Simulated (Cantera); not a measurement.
A closed system holds: 1 mol SiC, 0.041 mol H2O, 11 mol N2.

These are equilibrium values from Cantera (NASA tables, ideal gas, pure condensed phases), not measurements of a reactor. Candidate condensed phases: C, C6H6, C7H8, C8H18, H2O, Si, SiC, SiO2, Si2N2O, Si3N4; 151 gas species. N2 is the only nitrogen source here; it is nearly inert below about 1500 K, so the nitride shown seldom forms there in practice. Mutual solubility and eutectic melting of coexisting phases are not modelled. Kinetics and transport are ignored.

### Question
What condenses at these points (T in °C, P in Pa): (1150, 68000); (1000, 1.5); (1050, 1.5); (975, 0.10); (1175, 1.5); (1200, 4600); (975, 1000000)?

### Answer
```csv
T (°C),P in Pa,condensed phases,Si condensed (%)
1150,68000,C + Si2N2O + Si3N4,100.0
1000,1.5,SiC + Si2N2O,99.9
1050,1.5,SiC + Si2N2O,99.5
975,0.10,SiC + Si2N2O,98.9
1175,1.5,SiC,97.9
1200,4600,C + SiC + Si2N2O,100.0
975,1000000,C + Si2N2O + Si3N4,100.0
```
